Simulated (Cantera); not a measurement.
Cantera with NASA thermochemical tables; ideal gases at 1 bar, condensed phases pure. Values are per mole of reaction as written; species without (g) are pure solids or liquids, kept so even where they would boil at 1 bar.

10 Cr + 3 NO2(g) + 2 NH3(g) ⇌ 5 Cr2N + 6 OH(g)

| T (K) | ΔH° (kJ) | ΔS° (J/K) | ΔG° (kJ) | log10 K |
|---|---|---|---|---|
| 775 | -365.9 | 160.9 | -490.6 | 33.07 |
| 850 | ___ | ___ | ___ | ___ |
| 925 | ___ | ___ | ___ | ___ |
| 1000 | -354.1 | 174.3 | -528.5 | 27.60 |
| 1075 | -350.8 | 177.5 | -541.7 | 26.32 |
| 1150 | -347.8 | 180.2 | -555.1 | 25.21 |
| 1225 | -345.2 | 182.4 | -568.7 | 24.25 |
| 1300 | ___ | ___ | ___ | ___ |
| 1375 | ___ | ___ | ___ | ___ |
| 1450 | -340.2 | 186.2 | -610.2 | 21.98 |
| 1525 | -339.6 | 186.6 | -624.2 | 21.38 |

Task: Some entries are withheld; supply them.

Result: 
- 850, ΔH° (kJ): -361.8
- 850, ΔS° (J/K): 166.0
- 850, ΔG° (kJ): -502.9
- 850, log10 K: 30.90
- 925, ΔH° (kJ): -357.8
- 925, ΔS° (J/K): 170.5
- 925, ΔG° (kJ): -515.5
- 925, log10 K: 29.11
- 1300, ΔH° (kJ): -343.1
- 1300, ΔS° (J/K): 184.1
- 1300, ΔG° (kJ): -582.4
- 1300, log10 K: 23.40
- 1375, ΔH° (kJ): -341.4
- 1375, ΔS° (J/K): 185.4
- 1375, ΔG° (kJ): -596.3
- 1375, log10 K: 22.65
